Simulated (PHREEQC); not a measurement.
PHREEQC input (Pitzer model, pitzer.dat):

```
SOLUTION 1
  temp 25
  units mol/kgw
  pH 7 charge
  C(4) 0.084
  Na 0.168
  Cl 0.032
  K 0.032
  Si 9.4e-06
END
```

Output (species under 1e-08 mol/kgw left out):

```
Initial solution 1.

-----------------------------Solution composition------------------------------

	Elements           Molality       Moles

	C(4)              8.400e-02   8.400e-02
	Cl                3.200e-02   3.200e-02
	K                 3.200e-02   3.200e-02
	Na                1.680e-01   1.680e-01
	Si                9.400e-06   9.400e-06

----------------------------Description of solution----------------------------

                                       pH  =  11.301      Charge balance
                                       pe  =   4.000
    Specific Conductance (µS/cm,  25°C)  = 17344
                        Density (g/cm³)  =   1.00767
                               Volume (L)  =   1.00364
                        Activity of water  =   0.995
                 Ionic strength (mol/kgw)  =   2.811e-01
                       Mass of water (kg)  =   1.000e+00
                 Total alkalinity (eq/kg)  =   1.680e-01
                       Total CO2 (mol/kg)  =   8.400e-02
                       Temperature (°C)  =  25.00
                  Electrical balance (eq)  =  -1.068e-12
 Percent error, 100*(Cat-|An|)/(Cat+|An|)  =  -0.00
                               Iterations  =  14
                         Gamma iterations  =   3
                      Osmotic coefficient  =   0.83532
                         Density of water  =   0.99704
                                  Total H  = 1.110182e+02
                                  Total O  = 5.576110e+01

----------------------------Distribution of species----------------------------

                                                    MacInnes  MacInnes
                                MacInnes       Log       Log       Log    mole V
   Species          Molality    Activity  Molality  Activity     Gamma  cm³/mol

   OH-             2.842e-03   2.013e-03    -2.546    -2.696    -0.150     -3.33
   H2O             5.551e+01   9.952e-01     1.744    -0.002     0.000     18.07
C(4)          8.400e-02
   CO3-2           8.115e-02   1.905e-02    -1.091    -1.720    -0.629     -1.71
   HCO3-           2.851e-03   2.082e-03    -2.545    -2.682    -0.137     25.68
   CO2             2.226e-08   2.298e-08    -7.652    -7.639     0.014     34.43
Cl            3.200e-02
   Cl-             3.200e-02   2.213e-02    -1.495    -1.655    -0.160     18.53
K             3.200e-02
   K+              3.200e-02   2.219e-02    -1.495    -1.654    -0.159      9.41
Na            1.680e-01
   Na+             1.680e-01   1.150e-01    -0.775    -0.939    -0.165     -0.83
Si            9.400e-06
   H3SiO4-         8.773e-06   5.601e-06    -5.057    -5.252    -0.195     28.44
   H2SiO4-2        4.407e-07   7.615e-08    -6.356    -7.118    -0.763     (0)
   H4SiO4          1.861e-07   1.901e-07    -6.730    -6.721     0.009     52.08

------------------------------Saturation indices-------------------------------

  Phase               SI** log IAP   log K(298 K,   1 atm)

  Chalcedony       -3.17     -6.72   -3.55  SiO2
  CO2(g)           -6.17     -7.64   -1.47  CO2
  H2O(g)           -1.50     -0.00    1.50  H2O
  Halite           -4.18     -2.59    1.58  NaCl
  Kalicinite       -4.73    -14.67   -9.94  KHCO3
  Nahcolite        -3.22    -13.96  -10.74  NaHCO3
  Natron           -2.79     -3.62   -0.82  Na2CO3:10H2O
  Quartz           -2.74     -6.72   -3.98  SiO2
  SiO2(a)          -4.06     -6.72   -2.66  SiO2
  Sylvite          -4.21     -3.31    0.90  KCl
  Trona            -6.18    -17.56  -11.38  Na3H(CO3)2:2H2O

**For a gas, SI = log10(fugacity). Fugacity = pressure * phi / 1 atm.
  For ideal gases, phi = 1.
```

Precipitation was switched off in this run. Species that the database lacks are ignored. Rows of some solids may be left out of the saturation table. The pe isn't typed and stays at its default of 4, so the indices of metals, sulfur and redox gases mean little.
